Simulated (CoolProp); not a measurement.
The fluid at 298.15 K and 0.11 MPa expands adiabatically to 0.0296 MPa with isentropic efficiency 0.8. The same conditions are run with several fluids, on thermodynamics alone (safety and materials aside).

Values from CoolProp's reference Helmholtz-energy equation of state of each fluid (n-butane: Bücker 2006; cis-2-butene: Lemmon 2005; hydrogen chloride: Thol 2018; R1234yf: Lemmon 2022; isobutene: Lemmon 2005).

```tsv
fluid	work (kJ/kg)	final temperature (K)	final density (kg/m³)
n-butane	41.3	…	0.773
cis-2-butene	42.2	265.2	…
hydrogen chloride	59.2	223.3	…
R1234yf	21.2	272.2	1.50
isobutene	42.6	268.2	…
```

Task: What belongs in the gaps?

Result: 
- n-butane, final temperature (K): 271.0
- cis-2-butene, final density (kg/m³): 0.764
- hydrogen chloride, final density (kg/m³): 0.584
- isobutene, final density (kg/m³): 0.753
